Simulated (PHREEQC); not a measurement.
PHREEQC input (ion-association model, phreeqc.dat):

```
SOLUTION 1
  temp 20
  pressure 50
  units mol/kgw
  pH 7 charge
  N(5) 0.0192
  Pb 0.0096
  Cl 0.0034
  Ca 0.0017
  S(6) 0.0786
  Na 0.0032
END
```

Output (species under 1e-10 mol/kgw left out):

```
Initial solution 1.

-----------------------------Solution composition------------------------------

	Elements           Molality       Moles

	Ca                1.700e-03   1.700e-03
	Cl                3.400e-03   3.400e-03
	N(5)              1.920e-02   1.920e-02
	Na                3.200e-03   3.200e-03
	Pb                9.600e-03   9.600e-03
	S(6)              7.860e-02   7.860e-02

----------------------------Description of solution----------------------------

                                       pH  =   1.091      Charge balance
                                       pe  =   4.000
    Specific Conductance (µS/cm,  20°C)  = 30664
                        Density (g/cm³)  =   1.00860
                               Volume (L)  =   1.00253
                        Activity of water  =   0.996
                 Ionic strength (mol/kgw)  =   1.374e-01
                       Mass of water (kg)  =   1.000e+00
                 Total alkalinity (eq/kg)  =  -1.540e-01
                       Temperature (°C)  =  20.00
                           Pressure (atm)  = 50.00
                  Electrical balance (eq)  =   1.799e-14
 Percent error, 100*(Cat-|An|)/(Cat+|An|)  =   0.00
                               Iterations  =  11
                                  Total H  = 1.111664e+02
                                  Total O  = 5.587822e+01

----------------------------Distribution of species----------------------------

                                               Log       Log       Log    mole V
   Species          Molality    Activity  Molality  Activity     Gamma  cm³/mol

   H+              9.963e-02   8.111e-02    -1.002    -1.091    -0.089      0.00
   H2O             5.551e+01   9.965e-01     1.744    -0.002     0.000     18.01
Ca            1.700e-03
   Ca+2            1.058e-03   3.816e-04    -2.976    -3.418    -0.443    -17.08
   CaSO4           3.822e-04   3.944e-04    -3.418    -3.404     0.014      7.45
   CaHSO4+         2.602e-04   1.993e-04    -3.585    -3.700    -0.116     (0)
Cl            3.400e-03
   Cl-             3.248e-03   2.422e-03    -2.488    -2.616    -0.127     18.24
   PbCl+           1.513e-04   1.159e-04    -3.820    -3.936    -0.116      8.07
   PbCl2           4.663e-07   4.813e-07    -6.331    -6.318     0.014     34.43
   PbCl3-          1.141e-09   8.746e-10    -8.943    -9.058    -0.116     65.21
N(5)          1.920e-02
   NO3-            1.882e-02   1.373e-02    -1.725    -1.862    -0.137     29.24
   PbNO3+          3.758e-04   2.879e-04    -3.425    -3.541    -0.116     (0)
Na            3.200e-03
   Na+             3.108e-03   2.392e-03    -2.508    -2.621    -0.114     -1.14
   NaSO4-          9.217e-05   7.106e-05    -4.035    -4.148    -0.113     16.57
Pb            9.600e-03
   PbSO4           4.621e-03   4.769e-03    -2.335    -2.322     0.014     (0)
   Pb+2            3.991e-03   1.376e-03    -2.399    -2.861    -0.463    -14.37
   Pb(SO4)2-2      4.609e-04   1.589e-04    -3.336    -3.799    -0.463     (0)
   PbNO3+          3.758e-04   2.879e-04    -3.425    -3.541    -0.116     (0)
   PbCl+           1.513e-04   1.159e-04    -3.820    -3.936    -0.116      8.07
   PbCl2           4.663e-07   4.813e-07    -6.331    -6.318     0.014     34.43
   PbCl3-          1.141e-09   8.746e-10    -8.943    -9.058    -0.116     65.21
   PbOH+           4.333e-10   3.320e-10    -9.363    -9.479    -0.116     (0)
   Pb2OH+3         1.091e-10   9.929e-12    -9.962   -11.003    -1.041     (0)
S(6)          7.860e-02
   HSO4-           5.411e-02   4.146e-02    -1.267    -1.382    -0.116     40.10
   SO4-2           1.822e-02   6.160e-03    -1.740    -2.210    -0.471     14.75
   PbSO4           4.621e-03   4.769e-03    -2.335    -2.322     0.014     (0)
   Pb(SO4)2-2      4.609e-04   1.589e-04    -3.336    -3.799    -0.463     (0)
   CaSO4           3.822e-04   3.944e-04    -3.418    -3.404     0.014      7.45
   CaHSO4+         2.602e-04   1.993e-04    -3.585    -3.700    -0.116     (0)
   NaSO4-          9.217e-05   7.106e-05    -4.035    -4.148    -0.113     16.57

------------------------------Saturation indices-------------------------------

  Phase               SI** log IAP   log K(293 K,  50 atm)

  Anglesite         2.75     -5.07   -7.82  PbSO4
  Gypsum           -1.09     -5.63   -4.55  CaSO4:2H2O
  H2(g)           -10.22    -13.34   -3.11  H2
  H2O(g)           -1.62     -0.00    1.62  H2O
  Halite           -6.81     -5.24    1.57  NaCl
  O2(g)           -64.52    -67.40   -2.88  O2
  Pb(OH)2          -8.99     -0.68    8.31  Pb(OH)2

**For a gas, SI = log10(fugacity). Fugacity = pressure * phi / 1 atm.
  For ideal gases, phi = 1.
```

This is a speciation only: nothing precipitates in the calculation. Under pressure, the constants of complexes without a molar volume in the database are unreliable. Rows of some solids may be left out of the saturation table. The pe isn't typed and stays at its default of 4, so the indices of metals, sulfur and redox gases mean little. Solids without a molar volume get a wrong pressure term in the table.
